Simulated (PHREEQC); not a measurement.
PHREEQC input (Pitzer model, pitzer.dat):

```
SOLUTION 1
  temp 25
  units mol/kgw
  pH 7 charge
  Cl 3.286
  Mg 1.6
  Ba 0.043
  Br 0.053
  K 0.053
END
```

Output (species under 1e-10 mol/kgw left out):

```
Initial solution 1.

-----------------------------Solution composition------------------------------

	Elements           Molality       Moles

	Ba                4.300e-02   4.300e-02
	Br                5.300e-02   5.300e-02
	Cl                3.286e+00   3.286e+00
	K                 5.300e-02   5.300e-02
	Mg                1.600e+00   1.600e+00

----------------------------Description of solution----------------------------

                                       pH  =   5.478      Charge balance
                                       pe  =   4.000
    Specific Conductance (µS/cm,  25°C)  = 117075
                        Density (g/cm³)  =   1.12159
                               Volume (L)  =   1.04102
                        Activity of water  =   0.884
                 Ionic strength (mol/kgw)  =   4.982e+00
                       Mass of water (kg)  =   1.000e+00
                 Total alkalinity (eq/kg)  =   4.097e-14
                       Temperature (°C)  =  25.00
                  Electrical balance (eq)  =   3.301e-10
 Percent error, 100*(Cat-|An|)/(Cat+|An|)  =   0.00
                               Iterations  =  11
                         Gamma iterations  =   4
                      Osmotic coefficient  =   1.36138
                         Density of water  =   0.99704
                                  Total H  = 1.110124e+02
                                  Total O  = 5.550622e+01

----------------------------Distribution of species----------------------------

                                                    MacInnes  MacInnes
                                MacInnes       Log       Log       Log    mole V
   Species          Molality    Activity  Molality  Activity     Gamma  cm³/mol

   H+              1.026e-06   3.329e-06    -5.989    -5.478     0.511      0.00
   OH-             3.286e-08   2.687e-09    -7.483    -8.571    -1.087      3.40
   H2O             5.551e+01   8.838e-01     1.744    -0.054     0.000     18.07
Ba            4.300e-02
   Ba+2            4.300e-02   3.682e-02    -1.367    -1.434    -0.067     -6.96
Br            5.300e-02
   Br-             5.300e-02   4.171e-02    -1.276    -1.380    -0.104     26.10
Cl            3.286e+00
   Cl-             3.286e+00   1.947e+00     0.517     0.289    -0.227     19.93
K             5.300e-02
   K+              5.300e-02   4.638e-02    -1.276    -1.334    -0.058     11.68
Mg            1.600e+00
   Mg+2            1.600e+00   2.528e+00     0.204     0.403     0.199    -18.22
   MgOH+           9.933e-07   1.042e-06    -6.003    -5.982     0.021     (0)

------------------------------Saturation indices-------------------------------

  Phase               SI** log IAP   log K(298 K,   1 atm)

  Bischofite       -3.93      0.66    4.59  MgCl2:6H2O
  Brucite          -5.86    -16.74  -10.88  Mg(OH)2
  Carnallite       -4.81     -0.38    4.42  KMgCl3:6H2O
  H2O(g)           -1.56     -0.05    1.50  H2O
  MgCl2_2H2O      -13.68      0.87   14.56  MgCl2:2H2O
  MgCl2_4H2O       -6.21      0.77    6.98  MgCl2:4H2O
  Sylvite          -1.95     -1.04    0.90  KCl

**For a gas, SI = log10(fugacity). Fugacity = pressure * phi / 1 atm.
  For ideal gases, phi = 1.
```

Precipitation was switched off in this run. Rows of some solids may be left out of the saturation table. The pe isn't typed and stays at its default of 4, so the indices of metals, sulfur and redox gases mean little.
